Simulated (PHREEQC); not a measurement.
Consider water at 25 °C with 120 mmol/kgw FeCl3, 14 mmol/kgw Na2SeO4, 0.16 mmol/kgw NaH2PO4 and 30 mmol/kgw CO2. Closed to the air; pH follows from the charge balance.

Model: ion-association model, wateq4f.dat, run in PHREEQC.

```
Item                      Result
-----------------  -------------
pH                          1.89
ionic strength     0.496 mol/kgw
activity of water          0.992
total alkalinity     -240 meq/kg
```

```csv
species,molality,activity,log γ
Cl-,0.272,0.175,-0.191
FeCl+2,0.0598,0.0129,-0.666
CO2,0.0300,0.0336,0.050
Na+,0.0282,0.0200,-0.149
Fe+3,0.0273,0.00244,-1.049
H+,0.0168,0.0129,-0.117
FeCl2+,0.0138,0.0101,-0.135
SeO4-2,0.0114,0.00328,-0.539
Fe2(OH)2+4,0.00568,3.95e-5,-2.158
FeOH+2,0.00562,0.00121,-0.666
```

No solid was allowed to form. The solution is supersaturated, for example in Strengite, Hematite (slow to form), so a real one may precipitate; this is no full list. Species that the database lacks are ignored. H3PO4, which wateq4f.dat lacks, is added to it with the constant of phreeqc.dat.
